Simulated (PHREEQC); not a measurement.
A made-up water analysis in mg/L, 20 °C, pH 5.82, pe -1.5: Na 1.29; K 0.0123; Ca 0.338; Mg 1.27; Cl 3.28; S(6) as SO4 2.69; Alkalinity as HCO3 1.62; Sr 0.0326; Fe(2) 0.177; B 0.000491; Ba 0.698; Si as SiO2 0.0837; Mn(2) 0.00377.

Valence states are taken as typed.

Computed with PHREEQC (ion-association model, wateq4f.dat).

Each row changes one thing in this solution. This is a speciation only: nothing precipitates in the calculation.

```tsv
case	CO2 (mol/kgw)	HCO3- (mol/kgw)	MgSO4 (mol/kgw)	BaSO4 (mol/kgw)	CaSO4 (mol/kgw)	MgHCO3+ (mol/kgw)	SI of Barite (BaSO4)	SI of Quartz (SiO2)
as made	0.000100	2.81e-5	2.54e-7	5.97e-8	3.79e-8	1.55e-8	+0.13	-1.80
temperature from 20 to 85 °C at the same typed pH	9.37e-5	2.78e-5	9.82e-7	5.68e-8	6.01e-8	2.66e-8	-0.42	___
pH from 5.82 to 5.5 at the same alkalinity	___	2.97e-5	2.53e-7	5.97e-8	3.79e-8	1.64e-8	+0.13	-1.80
Si from 0.0837 to 0.0418 mg/L	0.000100	2.81e-5	2.54e-7	5.97e-8	3.79e-8	1.55e-8	+0.13	-2.10
all concentrations times 2 at the same typed pH	___	5.45e-5	9.40e-7	2.21e-7	1.40e-7	___	+0.70	-1.50
```

Fill in the missing entries.


- temperature from 20 to 85 °C at the same typed pH, SI of Quartz (SiO2): -2.61
- pH from 5.82 to 5.5 at the same alkalinity, CO2 (mol/kgw): 0.000222
- all concentrations times 2 at the same typed pH, CO2 (mol/kgw): 0.000194
- all concentrations times 2 at the same typed pH, MgHCO3+ (mol/kgw): 5.83e-8

Some of these states are supersaturated (in Barite, for instance). Constants without temperature data keep their 25 °C values here.
